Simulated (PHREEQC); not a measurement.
Predominance of Cd at 25 °C: total Cd 7e-06 mol/kgw, in an inert sodium salt; pH is set by adding NaOH or an inert acid, and the ionic strength runs from 0.0010 to 0.40 mol/kgw over the map. No CO2 enters from the air. The second axis is log10 of total C(4) in mol/kgw; Cd is present as Cd, under 0.21 atm of O2. The run lets Cd(OH)2, Otavite precipitate or redissolve, and no other solid.  Each point names the form that holds most of the Cd.

All values are PHREEQC results (ion-association model, wateq4f.dat), not measurements.

```
log total C(4) | pH from 2 to 12 in steps of 0.62
    -1 | a a a a a a a b b b b b b b b b c
  -1.5 | a a a a a a a b b b b b b b b b c
    -2 | a a a a a a a b b b b b b b b b c
  -2.5 | a a a a a a a a b b b b b b b b c
    -3 | a a a a a a a a b b b b b b b c c
  -3.5 | a a a a a a a a a b b b b b b c c
    -4 | a a a a a a a a a a b b b b b c c
  -4.5 | a a a a a a a a a a a b b b c c c
    -5 | a a a a a a a a a a a a b c c c c
  -5.5 | a a a a a a a a a a a a a c c c c
    -6 | a a a a a a a a a a a a a c c c c
  -6.5 | a a a a a a a a a a a a a c c c c
    -7 | a a a a a a a a a a a a a c c c c
```

Key: a = Cd+2, b = Otavite (solid), c = Cd(OH)2 (solid).

Phases and species missing from the database can't appear, and slow reactions may keep a real system off this map.
